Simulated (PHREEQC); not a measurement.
Part of a PHREEQC output (ion-association model, phreeqc.dat) (species under 1e-09 mol/kgw left out):

```
Initial solution 1.

-----------------------------Solution composition------------------------------

	Elements           Molality       Moles

	B                 9.700e-04   9.700e-04
	Cl                1.730e-02   1.730e-02
	Cu(2)             8.500e-03   8.500e-03
	F                 3.880e-03   3.880e-03
	K                 3.000e-04   3.000e-04

----------------------------Description of solution----------------------------

                                       pH  =   2.890      Charge balance
                                       pe  =   4.000
    Specific Conductance (µS/cm,  20°C)  = 2168
                        Density (g/cm³)  =   0.99935
                               Volume (L)  =   1.00194
                        Activity of water  =   0.999
                 Ionic strength (mol/kgw)  =   2.676e-02
                       Mass of water (kg)  =   1.000e+00
                 Total alkalinity (eq/kg)  =  -3.880e-03
                       Temperature (°C)  =  20.00
                  Electrical balance (eq)  =   1.702e-14
 Percent error, 100*(Cat-|An|)/(Cat+|An|)  =   0.00
                               Iterations  =  11
                                  Total H  = 1.110176e+02
                                  Total O  = 5.550832e+01

----------------------------Distribution of species----------------------------

                                               Log       Log       Log    mole V
   Species          Molality    Activity  Molality  Activity     Gamma  cm³/mol

   H+              1.466e-03   1.289e-03    -2.834    -2.890    -0.056      0.00
   H2O             5.551e+01   9.995e-01     1.744    -0.000     0.000     18.05
B             9.700e-04
   H3BO3           6.611e-04   6.652e-04    -3.180    -3.177     0.003     38.83
   BF4-            2.276e-04   1.950e-04    -3.643    -3.710    -0.067     (0)
   BF3OH-          4.738e-05   4.060e-05    -4.324    -4.391    -0.067     (0)
   BF2(OH)2-       3.361e-05   2.880e-05    -4.473    -4.541    -0.067     (0)
   BF(OH)3-        2.660e-07   2.280e-07    -6.575    -6.642    -0.067     (0)
Cl            1.730e-02
   Cl-             1.713e-02   1.462e-02    -1.766    -1.835    -0.069     18.03
   CuCl+           1.663e-04   1.422e-04    -3.779    -3.847    -0.068      2.15
   CuCl2           1.050e-06   1.057e-06    -5.979    -5.976     0.003     24.79
Cu(2)         8.500e-03
   Cu+2            8.247e-03   4.634e-03    -2.084    -2.334    -0.250    -26.22
   CuCl+           1.663e-04   1.422e-04    -3.779    -3.847    -0.068      2.15
   CuF+            8.526e-05   7.306e-05    -4.069    -4.136    -0.067     (0)
   CuCl2           1.050e-06   1.057e-06    -5.979    -5.976     0.003     24.79
   CuOH+           4.201e-08   3.591e-08    -7.377    -7.445    -0.068     (0)
F             3.880e-03
   HF              1.596e-03   1.606e-03    -2.797    -2.794     0.003     12.26
   F-              1.066e-03   9.079e-04    -2.972    -3.042    -0.070     -1.27
   BF4-            2.276e-04   1.950e-04    -3.643    -3.710    -0.067     (0)
   CuF+            8.526e-05   7.306e-05    -4.069    -4.136    -0.067     (0)
   BF3OH-          4.738e-05   4.060e-05    -4.324    -4.391    -0.067     (0)
   BF2(OH)2-       3.361e-05   2.880e-05    -4.473    -4.541    -0.067     (0)
   HF2-            6.261e-06   5.366e-06    -5.203    -5.270    -0.067     21.93
   BF(OH)3-        2.660e-07   2.280e-07    -6.575    -6.642    -0.067     (0)
K             3.000e-04
   K+              3.000e-04   2.558e-04    -3.523    -3.592    -0.069      8.94

------------------------------Saturation indices-------------------------------

  Phase               SI** log IAP   log K(293 K,   1 atm)

  H2(g)           -13.82    -16.91   -3.09  H2
  H2O(g)           -1.63     -0.00    1.63  H2O
  O2(g)           -57.35    -60.21   -2.85  O2
  Sylvite          -6.30     -5.43    0.87  KCl

**For a gas, SI = log10(fugacity). Fugacity = pressure * phi / 1 atm.
  For ideal gases, phi = 1.
```

Problem. What share of the Cu does its main species hold, and what mean charge does dissolved Cu carry?

Solution. Cu+2 holds 97 % of the Cu; over all its species the charge per Cu is 1.97.

No solid was allowed to form. Real BF4- forms and hydrolyses slowly; the run takes it at equilibrium. Rows of some solids may be left out of the saturation table. The pe isn't typed and stays at its default of 4, so the indices of metals, sulfur and redox gases mean little.
